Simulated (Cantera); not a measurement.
Titanium nitride, carbide and oxide coatings: Ti(OiPr)₄ + CH₄ + H₂ + N₂

Feed: 1 mol Ti(OiPr)₄, 6.4 mol CH₄, 80 mol H₂, 11 mol N₂, equilibrated at 0.100 bar.

Method: chemical equilibrium by Gibbs-energy minimisation in Cantera with the NASA 1993 tables (ideal gas, pure condensed phases). Candidate condensed phases: C, C₆H₆, C₇H₈, C₈H₁₈, H₂O, Ti, TiC, TiN, TiO, TiO₂, Ti₂O₃, Ti₃O₅, Ti₄O₇; 139 gas species. The feed counts by its element totals alone. TiN, TiC: taken at fixed stoichiometry. Condensed phases not in the tables: solid solutions among these carbides, nitrides and lower oxides. Equilibrium is a limit: real reactors are often held back by kinetics, nucleation or transport.

```
T (°C)   x H₂    x N₂    x CO     x CH₄     x HCN  n C(graphite)  n TiN(s)  n TiC(s)
------  -----  ------  ------  --------  --------  -------------  --------  --------
977     0.879  0.0866  0.0330  0.000850   3.50e-5           14.3      1.00         0
1002    0.880  0.0866  0.0330  0.000717   4.49e-5           14.3      1.00         0
1027    0.880  0.0866  0.0330  0.000609   5.71e-5           14.3      1.00         0
1052    0.880  0.0866  0.0330  0.000520   7.20e-5           14.3      1.00         0
1077    0.880  0.0866  0.0330  0.000446   8.99e-5           14.3      1.00         0
1102    0.880  0.0865  0.0330  0.000385  0.000111           14.3      1.00         0
1127    0.880  0.0865  0.0330  0.000335  0.000137           14.3      1.00         0
1152    0.880  0.0865  0.0330  0.000292  0.000167           14.3      1.00         0
1177    0.880  0.0865  0.0330  0.000256  0.000202           14.3      1.00         0
1202    0.880  0.0865  0.0330  0.000225  0.000244           14.3      1.00         0
1227    0.880  0.0864  0.0330  0.000199  0.000292           14.3      1.00         0
1252    0.876  0.0901  0.0328  0.000175  0.000353           13.3         0      1.00
1277    0.876  0.0901  0.0328  0.000156  0.000418           13.3         0      1.00
1302    0.876  0.0901  0.0328  0.000140  0.000491           13.3         0      1.00
```
x: gas mole fraction; n: condensed amount in mol.

From 977 °C to 1227 °C the condensed part is C(graphite) + TiN(s). From 1252 °C to 1302 °C the condensed part is C(graphite) + TiC(s).
